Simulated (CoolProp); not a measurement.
The fluid at 298.15 K and 0.157 MPa expands adiabatically to 0.0226 MPa with isentropic efficiency 0.8. The same conditions are run with several fluids, on thermodynamics alone (safety and materials aside).

Values from CoolProp's reference Helmholtz-energy equation of state of each fluid (R1336mzz(E): Akasaka 2023; CF3OCH3 (HFE-143m): Akasaka 2012; CH2F2 (R32): Tillner-Roth 1997; R152A: Outcalt 1996; carbonyl sulfide: Lemmon 2006).

```tsv
fluid	work (kJ/kg)	final temperature (K)	final density (kg/m³)
R1336mzz(E)	21.2	268.1	___
CF3OCH3 (HFE-143m)	34.2	___	1.07
CH2F2 (R32)	59.9	218.0	0.655
R152A	___	242.2	0.749
carbonyl sulfide	51.7	216.4	___
```

Problem. Fill in the missing entries.

Solution. 
- R1336mzz(E), final density (kg/m³): 1.68
- CF3OCH3 (HFE-143m), final temperature (K): 255.8
- R152A, work (kJ/kg): 50.1
- carbonyl sulfide, final density (kg/m³): 0.760
